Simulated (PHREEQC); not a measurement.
Part of a PHREEQC output (ion-association model, wateq4f.dat) (species under 1e-09 mol/kgw left out):

```
Initial solution 1.

-----------------------------Solution composition------------------------------

	Elements           Molality       Moles

	Ca                1.100e-03   1.100e-03
	Cl                1.100e-04   1.100e-04
	K                 1.100e-04   1.100e-04
	N(5)              6.600e-05   6.600e-05
	Na                6.600e-05   6.600e-05
	S(6)              1.100e-03   1.100e-03

----------------------------Description of solution----------------------------

                                       pH  =   7.011      Charge balance
                                       pe  =   4.000
                        Activity of water  =   1.000
                 Ionic strength (mol/kgw)  =   4.124e-03
                       Mass of water (kg)  =   1.000e+00
                 Total alkalinity (eq/kg)  =  -4.497e-19
                       Temperature (°C)  =  25.00
                  Electrical balance (eq)  =  -9.107e-18
 Percent error, 100*(Cat-|An|)/(Cat+|An|)  =  -0.00
                               Iterations  =   4
                                  Total H  = 1.110124e+02
                                  Total O  = 5.551081e+01

----------------------------Distribution of species----------------------------

                                               Log       Log       Log    mole V
   Species          Molality    Activity  Molality  Activity     Gamma  cm³/mol

   OH-             1.102e-07   1.027e-07    -6.958    -6.988    -0.031     (0)
   H+              1.039e-07   9.747e-08    -6.984    -7.011    -0.028      0.00
   H2O             5.551e+01   1.000e+00     1.744    -0.000     0.000     18.07
Ca            1.100e-03
   Ca+2            9.874e-04   7.527e-04    -3.006    -3.123    -0.118     (0)
   CaSO4           1.126e-04   1.127e-04    -3.948    -3.948     0.000     (0)
   CaOH+           1.370e-09   1.282e-09    -8.863    -8.892    -0.029     (0)
Cl            1.100e-04
   Cl-             1.100e-04   1.026e-04    -3.959    -3.989    -0.030     (0)
K             1.100e-04
   K+              1.094e-04   1.020e-04    -3.961    -3.991    -0.030     (0)
   KSO4-           5.758e-07   5.381e-07    -6.240    -6.269    -0.029     (0)
N(5)          6.600e-05
   NO3-            6.600e-05   6.148e-05    -4.180    -4.211    -0.031     (0)
Na            6.600e-05
   Na+             6.575e-05   6.138e-05    -4.182    -4.212    -0.030     (0)
   NaSO4-          2.471e-07   2.309e-07    -6.607    -6.637    -0.029     (0)
S(6)          1.100e-03
   SO4-2           9.865e-04   7.506e-04    -3.006    -3.125    -0.119     (0)
   CaSO4           1.126e-04   1.127e-04    -3.948    -3.948     0.000     (0)
   KSO4-           5.758e-07   5.381e-07    -6.240    -6.269    -0.029     (0)
   NaSO4-          2.471e-07   2.309e-07    -6.607    -6.637    -0.029     (0)
   HSO4-           7.621e-09   7.114e-09    -8.118    -8.148    -0.030     (0)

------------------------------Saturation indices-------------------------------

  Phase               SI** log IAP   log K(298 K,   1 atm)

  Gypsum           -1.67     -6.25   -4.58  CaSO4:2H2O
  H2(g)           -22.02    -25.17   -3.15  H2
  H2O(g)           -1.51     -0.00    1.51  H2O
  Halite           -9.78     -8.20    1.58  NaCl
  Mirabilite      -10.43    -11.55   -1.11  Na2SO4:10H2O
  O2(g)           -39.14    -42.04   -2.89  O2
  Portlandite     -11.90     10.90   22.80  Ca(OH)2
  Thenardite      -11.37    -11.55   -0.18  Na2SO4

**For a gas, SI = log10(fugacity). Fugacity = pressure * phi / 1 atm.
  For ideal gases, phi = 1.
```

Problem. What share of the S does its main species hold, and what mean charge does dissolved S carry?

Solution. SO4-2 holds 90 % of the S; over all its species the charge per S is -1.79.

Precipitation was switched off in this run. Species that the database lacks are ignored. Rows of some solids may be left out of the saturation table. The pe isn't typed and stays at its default of 4, so the indices of metals, sulfur and redox gases mean little.
